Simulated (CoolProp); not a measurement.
A single-stage vapour-compression cycle with R1234ze(Z): evaporating at 294.15 K (dew point), condensing at 316.15 K (bubble point), superheat 5 K, subcooling 5 K, compressor efficiency 0.6, no pressure losses. Each further row changes one setting.

Computed with CoolProp (reference Helmholtz-energy equation of state, Akasaka 2019).

```
case                              cooling COP  pressure ratio  discharge temperature (K)  refrigerating effect (kJ/kg)  volumetric capacity (kJ/m³)
--------------------------------  -----------  --------------  -------------------------  ----------------------------  ---------------------------
as stated                                7.62            2.06                      331.7                           191                         1440
evaporating temperature 299.15 K         10.2            1.73                      329.0                           195                         1730
condensing temperature 311.15 K          10.1            1.77                      324.7                           198                         1490
subcooling 10 K                          7.88            2.06                      331.7                           198                         1490
superheat 15 K                           7.65            2.06                      342.0                           200                         1450
compressor efficiency 0.5                6.35            2.06                      336.9                           191                         1440
```
